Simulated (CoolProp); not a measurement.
A single-stage vapour-compression cycle with the fluid: evaporating at 267.15 K (dew point), condensing at 330.15 K (bubble point), superheat 5 K, subcooling 0 K, compressor efficiency 0.6, no pressure losses. The same conditions are run with several fluids, on thermodynamics alone (safety and materials aside).

Values from CoolProp's reference Helmholtz-energy equation of state of each fluid (dimethyl ether: Wu 2011; R142b: Lemmon 2006; isopentane: Lemmon 2006; R134a: Tillner-Roth 1994; propane: Lemmon 2009; hydrogen sulfide: Lemmon 2006).

| fluid | cooling COP | pressure ratio | discharge temperature (K) | refrigerating effect (kJ/kg) | volumetric capacity (kJ/m³) |
|---|---|---|---|---|---|
| dimethyl ether | 1.91 | 6.29 | 383.8 | (withheld) | 1370 |
| R142b | 1.89 | 7.09 | 367.8 | 142 | (withheld) |
| isopentane | 1.89 | 9.50 | (withheld) | (withheld) | 199 |
| R134a | 1.72 | 6.68 | (withheld) | 117 | 1330 |
| propane | 1.67 | 5.06 | 363.2 | 218 | 1840 |
| hydrogen sulfide | 1.78 | (withheld) | (withheld) | 335 | (withheld) |

### Question
Some entries are withheld; supply them.

### Answer

- dimethyl ether, refrigerating effect (kJ/kg): 295
- R142b, volumetric capacity (kJ/m³): 757
- isopentane, discharge temperature (K): 348.3
- isopentane, refrigerating effect (kJ/kg): 232
- R134a, discharge temperature (K): 365.0
- hydrogen sulfide, pressure ratio: 4.76
- hydrogen sulfide, discharge temperature (K): 464.6
- hydrogen sulfide, volumetric capacity (kJ/m³): 4810
